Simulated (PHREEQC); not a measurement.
PHREEQC input (ion-association model, phreeqc.dat):

```
SOLUTION 1
  temp 25
  units mol/kgw
  pH 7 charge
  S(6) 0.26
  Fe(2) 0.26
  C(4) 0.00025
  Na 0.00025
END
```

Output (species under 1e-10 mol/kgw left out):

```
Initial solution 1.

-----------------------------Solution composition------------------------------

	Elements           Molality       Moles

	C(4)              2.500e-04   2.500e-04
	Fe(2)             2.600e-01   2.600e-01
	Na                2.500e-04   2.500e-04
	S(6)              2.600e-01   2.600e-01

----------------------------Description of solution----------------------------

                                       pH  =   6.352      Charge balance
                                       pe  =   4.000
    Specific Conductance (µS/cm,  25°C)  = 17323
                        Density (g/cm³)  =   1.03437
                               Volume (L)  =   1.00498
                        Activity of water  =   0.993
                 Ionic strength (mol/kgw)  =   5.146e-01
                       Mass of water (kg)  =   1.000e+00
                 Total alkalinity (eq/kg)  =   2.500e-04
                       Total CO2 (mol/kg)  =   2.500e-04
                       Temperature (°C)  =  25.00
                  Electrical balance (eq)  =   1.887e-14
 Percent error, 100*(Cat-|An|)/(Cat+|An|)  =   0.00
                               Iterations  =  15
                                  Total H  = 1.110127e+02
                                  Total O  = 5.654697e+01

----------------------------Distribution of species----------------------------

                                               Log       Log       Log    mole V
   Species          Molality    Activity  Molality  Activity     Gamma  cm³/mol

   H+              5.822e-07   4.445e-07    -6.235    -6.352    -0.117      0.00
   OH-             3.589e-08   2.262e-08    -7.445    -7.645    -0.201     -2.90
   H2O             5.551e+01   9.934e-01     1.744    -0.003     0.000     18.07
C(4)          2.500e-04
   FeHCO3+         1.606e-04   1.179e-04    -3.794    -3.929    -0.134     (0)
   HCO3-           5.367e-05   3.704e-05    -4.270    -4.431    -0.161     26.51
   CO2             3.310e-05   3.726e-05    -4.480    -4.429     0.051     34.43
   FeCO3           2.650e-06   2.983e-06    -5.577    -5.525     0.051     (0)
   CO3-2           1.722e-08   3.908e-09    -7.764    -8.408    -0.644     -2.44
   NaHCO3          2.920e-09   3.288e-09    -8.535    -8.483     0.051      1.80
Fe(2)         2.600e-01
   FeSO4           1.313e-01   1.478e-01    -0.882    -0.830     0.051     18.97
   Fe+2            1.285e-01   3.182e-02    -0.891    -1.497    -0.606    -20.86
   FeHCO3+         1.606e-04   1.179e-04    -3.794    -3.929    -0.134     (0)
   FeOH+           3.310e-05   2.249e-05    -4.480    -4.648    -0.168     (0)
   FeCO3           2.650e-06   2.983e-06    -5.577    -5.525     0.051     (0)
   FeHSO4+         5.883e-07   4.318e-07    -6.230    -6.365    -0.134     (0)
   Fe(OH)2         3.800e-10   4.278e-10    -9.420    -9.369     0.051     (0)
Na            2.500e-04
   Na+             2.201e-04   1.578e-04    -3.657    -3.802    -0.144     -0.62
   NaSO4-          2.994e-05   2.067e-05    -4.524    -4.685    -0.161     20.18
   NaHCO3          2.920e-09   3.288e-09    -8.535    -8.483     0.051      1.80
S(6)          2.600e-01
   FeSO4           1.313e-01   1.478e-01    -0.882    -0.830     0.051     18.97
   SO4-2           1.287e-01   2.612e-02    -0.890    -1.583    -0.692     17.10
   NaSO4-          2.994e-05   2.067e-05    -4.524    -4.685    -0.161     20.18
   HSO4-           1.538e-06   1.129e-06    -5.813    -5.947    -0.134     40.88
   FeHSO4+         5.883e-07   4.318e-07    -6.230    -6.365    -0.134     (0)

------------------------------Saturation indices-------------------------------

  Phase               SI** log IAP   log K(298 K,   1 atm)

  CO2(g)           -2.96     -4.43   -1.47  CO2
  H2(g)           -20.75    -23.85   -3.10  H2
  H2O(g)           -1.51     -0.00    1.50  H2O
  Melanterite      -0.89     -3.10   -2.21  FeSO4:7H2O
  O2(g)           -41.78    -44.68   -2.89  O2
  Siderite          0.98     -9.91  -10.89  FeCO3

**For a gas, SI = log10(fugacity). Fugacity = pressure * phi / 1 atm.
  For ideal gases, phi = 1.
```

No solid was allowed to form. The solution is supersaturated, for example in Siderite, so a real one may precipitate; this is no full list. Rows of some solids may be left out of the saturation table. The pe isn't typed and stays at its default of 4, so the indices of metals, sulfur and redox gases mean little.
